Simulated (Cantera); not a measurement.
Reactions in the system Cs-H-O

Standard-state values (1 bar) from the NASA 1993 polynomials, evaluated with Cantera. Values are per mole of reaction as written; species without (g) are pure solids or liquids, kept so even where they would boil at 1 bar.

OH(g) + Cs(g) → CsOH

```
T (K)  ΔH° (kJ)  ΔS° (J/K)  ΔG° (kJ)  log10 K  condensed phases
-----  --------  ---------  --------  -------  ----------------
300      -532.5     -260.5    -454.4    79.11           CsOH(s)
650      -510.8     -216.5    -370.1    29.74           CsOH(l)
725      -508.5     -213.1    -354.0    25.50           CsOH(l)
800      -506.2     -210.1    -338.1    22.08           CsOH(l)
875      -503.9     -207.3    -322.5    19.25           CsOH(l)
950      -501.6     -204.8    -307.0    16.88           CsOH(l)
1025     -499.3     -202.5    -291.8    14.87           CsOH(l)
1100     -497.1     -200.4    -276.6    13.14           CsOH(l)
1175     -494.8     -198.4    -261.7    11.63           CsOH(l)
```

O2(g) + 4 Cs(g) + 2 H2O(g) → 4 CsOH

| T (K) | ΔH° (kJ) | ΔS° (J/K) | ΔG° (kJ) | log10 K | condensed phases |
|---|---|---|---|---|---|
| 300 | -1489.1 | -889.7 | -1222.2 | 212.79 | CsOH(s) |
| 650 | -1396.2 | -699.8 | -941.3 | 75.64 | CsOH(l) |
| 725 | -1386.0 | -685.0 | -889.4 | 64.08 | CsOH(l) |
| 800 | -1376.0 | -671.9 | -838.5 | 54.75 | CsOH(l) |
| 875 | -1366.2 | -660.1 | -788.6 | 47.07 | CsOH(l) |
| 950 | -1356.6 | -649.6 | -739.5 | 40.66 | CsOH(l) |
| 1025 | -1347.1 | -640.0 | -691.1 | 35.22 | CsOH(l) |
| 1100 | -1337.8 | -631.2 | -643.4 | 30.55 | CsOH(l) |
| 1175 | -1328.6 | -623.2 | -596.4 | 26.51 | CsOH(l) |
